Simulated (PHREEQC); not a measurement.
Model water analysis in mmol/kgw, 90 °C, pH 5.98:

```
constituent           mmol/kgw
--------------------  --------
Na                         375
K                           12
Ca                        4.22
Mg                        20.3
Cl                         406
S(6)                      14.8
Alkalinity (meq/kgw)  0.000948
Li                      0.0466
Sr                       0.346
Br                       0.696
```

Cl is adjusted to close the charge balance.
Valence states are taken as typed.

Equilibrium calculation in PHREEQC: Pitzer model, pitzer.dat.

Q: Give the saturation index SI = log(IAP/K) of Kieserite (MgSO4:H2O), Gypsum (CaSO4:2H2O), Thenardite (Na2SO4), Sylvite (KCl), Syngenite (K2Ca(SO4)2:H2O), before anything precipitates. Which could form?

A: Kieserite -3.47; Gypsum -1.10; Thenardite -3.38; Sylvite -4.01; Syngenite -5.60. All of them are undersaturated.

Constants without temperature data keep their 25 °C values here.
